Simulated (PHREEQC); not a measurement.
Model water analysis in mg/L, 25 °C, pH 5.74, pe 8.6: Na 0.55; K 0.0507; Ca 0.125; Mg 0.0698; Cl 0.0193; S(6) as SO4 0.887; Alkalinity as HCO3 1.13; Cd 0.0243; Ba 0.0664; Pb 0.166.

Na is adjusted to close the charge balance.
Valence states are taken as typed.

Computed with PHREEQC (ion-association model, phreeqc.dat).

| quantity | before | after |
|---|---|---|
| CO2 (mol/kgw) | 8.24e-5 | 0.000153 |
| HCO3- (mol/kgw) | 2.03e-5 | 2.17e-5 |
| Pb+2 (mol/kgw) | 7.71e-7 | 7.76e-7 |
| PbHCO3+ (mol/kgw) | 1.20e-8 | 1.29e-8 |
| PbOH+ (mol/kgw) | 8.05e-9 | 4.66e-9 |
| PbCO3 (mol/kgw) | 6.71e-9 | 4.15e-9 |
| SI of Barite (BaSO4) | -1.54 | -1.54 |
| SI of Cerussite (PbCO3) | -2.28 | -2.49 |

**Question.** Which change was made?
A. Cl from 0.0193 to 0.00965 mg/L
B. all concentrations times 2 at the same typed pH
C. pH from 5.74 to 5.5 at the same alkalinity
D. pH from 5.74 to 6.24 at the same alkalinity

**Answer.** C, pH from 5.74 to 5.5 at the same alkalinity

Precipitation was switched off in this run.
